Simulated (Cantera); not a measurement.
## Roasting and sulfation: FeS + SO3 + H2O

Input: 1 mol FeS, 2 mol SO3, 7.3 mol H2O.

Method: chemical equilibrium by Gibbs-energy minimisation in Cantera with the NASA 1993 tables (ideal gas, pure condensed phases). Candidate condensed phases: Fe, FeO, Fe(OH)2, Fe(OH)3, FeS, FeSO4, FeS2, Fe2O3, Fe2(SO4)3, Fe3O4, H2O, H2SO4, S; 22 gas species. Mutual solubility and eutectic melting of coexisting phases are not modelled. The tables' stoichiometric FeO is somewhat more stable than real wüstite, so its field is too wide. FeO, FeS: taken at fixed stoichiometry. Equilibrium is a limit: real reactors are often held back by kinetics, nucleation or transport.

Task: Map the stable condensed phases over T = 900, 950, 1000, 1050, 1100, 1150, 1200, 1250, 1300 °C and P in Pa = 1000, 3000, 8800, 26000, 77000, 230000, 680000, 2000000.

Result: 
```
T in °C \ P in Pa
            1000    3000    8800   26000   77000  230000  680000 2000000
   1300        A       A       A       A       A       A       A       A
   1250        A       A       A       A       A       A       A       B
   1200        A       A       A       A       A       A       B       B
   1150        A       A       A       A       A       B       B       B
   1100        A       A       A       A       B       B       B       B
   1050        A       A       C       B       B       B       B       B
   1000        A       B       B       B       B       B       B       B
    950        B       B       B       B       B       B       D       D
    900        B       B       B       B       D       D       D       D
```
A: FeO; B: Fe3O4; C: FeO + Fe3O4; D: FeS + Fe3O4.
